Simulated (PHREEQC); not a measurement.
Predominance of Cd at 25 °C: total Cd 6e-06 mol/kgw, in an inert sodium salt; pH is set by adding NaOH or an inert acid, and the ionic strength runs from 0.010 to 0.41 mol/kgw over the map. No CO2 enters from the air. The second axis is log10 of total C(4) in mol/kgw; Cd is present as Cd, under 0.21 atm of O2. The run lets Cd(OH)2, Otavite precipitate or redissolve, and no other solid.  Each point names the form that holds most of the Cd.

Model: ion-association model, wateq4f.dat, run in PHREEQC.

```
log total C(4) | pH from 2 to 12 in steps of 0.62
    -1 | a a a a a a a b b b b b b b b b c
  -1.5 | a a a a a a a b b b b b b b b b c
    -2 | a a a a a a a a b b b b b b b b c
  -2.5 | a a a a a a a a b b b b b b b b c
    -3 | a a a a a a a a a b b b b b b c c
  -3.5 | a a a a a a a a a b b b b b b c c
    -4 | a a a a a a a a a a b b b b c c c
  -4.5 | a a a a a a a a a a a b b b c c c
    -5 | a a a a a a a a a a a a b c c c c
  -5.5 | a a a a a a a a a a a a a c c c c
    -6 | a a a a a a a a a a a a a c c c c
  -6.5 | a a a a a a a a a a a a a c c c c
    -7 | a a a a a a a a a a a a a c c c c
```

Key: a = Cd+2, b = Otavite (solid), c = Cd(OH)2 (solid).

Phases and species missing from the database can't appear, and slow reactions may keep a real system off this map.
